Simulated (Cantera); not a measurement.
A Cantera script and what it prints.

```python
import numpy as np
import cantera as ct

gas_names = """
    O2 F2
""".split()
cond_names = """
    Ba(L) BaF2(a) BaO(s)
""".split()


# ... load() reads the species with a 1 bar reference pressure and builds the phases ...
species = {s.name: s for s in load("nasa_gas.yaml", gas_names) + load("nasa_condensed.yaml", cond_names)}
T = 1350
g = {n: (s.thermo.h(T) - T * s.thermo.s(T)) / (ct.gas_constant * T * np.log(10)) for n, s in species.items()}
valid = cond_names  # the entries whose range holds T


def stable(la, lb):
    # potentials (over RT ln 10) of the two non-metals from log10 p(O2) and log10 p(F2) in bar
    mu = {}
    mu["O"] = (g["O2"] + la) / 2
    mu["F"] = (g["F2"] + lb) / 2
    cost = {}
    for n in valid:
        c = species[n].composition
        cost[n] = (g[n] - sum(c.get(e, 0) * m for e, m in mu.items())) / c["Ba"]
    return min(cost, key=cost.get)


results = []
for lb in [1, -0.7, -2.4, -4.1, -5.9, -7.6, -9.3, -11, -12.7, -14.4, -16.1, -17.9, -19.6, -21.3, -23]:
    row = [stable(la, lb) for la in [-10, -9.5, -9, -8.6, -8.1, -7.6, -7.1, -6.7, -6.2, -5.7, -5.2, -4.8, -4.3, -3.8, -3.3, -2.9, -2.4, -1.9, -1.4, -1, -0.5, 0]]
    results.append(row)
    print(f"{lb:6.1f}  " + " ".join(f"{valid.index(n):x}" for n in row))
print("key: " + ", ".join(f"{i:x} {n}" for i, n in enumerate(valid)))
```

Result:

```
   1.0  1 1 1 1 1 1 1 1 1 1 1 1 1 1 1 1 1 1 1 1 1 1
  -0.7  1 1 1 1 1 1 1 1 1 1 1 1 1 1 1 1 1 1 1 1 1 1
  -2.4  1 1 1 1 1 1 1 1 1 1 1 1 1 1 1 1 1 1 1 1 1 1
  -4.1  1 1 1 1 1 1 1 1 1 1 1 1 1 1 1 1 1 1 1 1 1 1
  -5.9  1 1 1 1 1 1 1 1 1 1 1 1 1 1 1 1 1 1 1 1 1 1
  -7.6  1 1 1 1 1 1 1 1 1 1 1 1 1 1 1 1 1 1 1 1 1 1
  -9.3  1 1 1 1 1 1 1 1 1 1 1 1 1 1 1 1 1 1 1 1 1 1
 -11.0  1 1 1 1 1 1 1 1 1 1 1 1 1 1 1 1 1 1 1 1 1 1
 -12.7  1 1 1 1 1 1 1 1 1 1 1 1 1 1 1 1 1 1 1 1 1 1
 -14.4  1 1 1 1 1 1 1 1 1 1 1 1 1 1 1 1 1 1 1 1 1 1
 -16.1  1 1 1 1 1 1 1 1 1 1 1 1 1 1 1 1 1 1 1 1 1 1
 -17.9  1 1 1 1 1 1 1 1 1 1 1 1 1 1 1 1 1 1 1 1 1 1
 -19.6  1 1 1 1 1 1 1 1 1 1 1 1 1 1 1 1 1 1 1 1 1 1
 -21.3  1 1 1 1 1 1 1 1 1 1 1 1 1 1 1 1 1 1 1 1 1 1
 -23.0  1 1 1 1 1 1 1 1 1 1 1 1 1 1 1 1 1 2 2 2 2 2
key: 0 Ba(L), 1 BaF2(a), 2 BaO(s)
```

Cantera with NASA thermochemical tables; ideal gases at 1 bar, condensed phases pure. Not in the tables: the peroxide, oxide halides.
